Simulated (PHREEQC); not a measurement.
Hard or scaling water

Make-up at 35 °C: 1 mmol/kgw BaCl2, 0.31 mmol/kgw Na2SO4 and 0.21 mmol/kgw KCl. Closed to the air; pH follows from the charge balance.

Computed with PHREEQC (ion-association model, phreeqc.dat).

```json
{
  "ionic_strength": "0.00387 mol/kgw",
  "specific_conductance": "431 µS/cm"
}
```

```csv
species,molality,activity,log γ
Cl-,0.00221,0.00206,-0.030
Ba+2,0.000934,0.000710,-0.119
Na+,0.000619,0.000579,-0.029
SO4-2,0.000243,0.000186,-0.117
K+,0.000210,0.000196,-0.030
BaSO4,6.60e-5,6.61e-5,0.000
NaSO4-,6.12e-7,5.72e-7,-0.029
KSO4-,3.23e-7,3.02e-7,-0.029
OH-,1.56e-7,1.46e-7,-0.030
H+,1.53e-7,1.44e-7,-0.027
HSO4-,3.48e-9,3.25e-9,-0.030
```

Precipitation was switched off in this run. Examples of supersaturated solids here: Barite. Others may be too. Species that the database lacks are ignored.
